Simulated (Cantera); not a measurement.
Source: NASA polynomial tables (part measured, part estimated), evaluated in Cantera. Values are per mole of reaction as written; species without (g) are pure solids or liquids, kept so even where they would boil at 1 bar. NbO: taken at fixed stoichiometry.

Question: Between 300 and 2825 K, where is each reaction favourable under standard conditions?
- H₂O(g) + NbO ⇌ 2 OH(g) + Nb

Answer: 
- H₂O(g) + NbO ⇌ 2 OH(g) + Nb: ΔG° is 689 kJ at 300 K and 284 kJ at 2825 K; it stays positive (K < 1). ΔH° is 669 kJ and ΔS° 136 J/K at 2825 K.
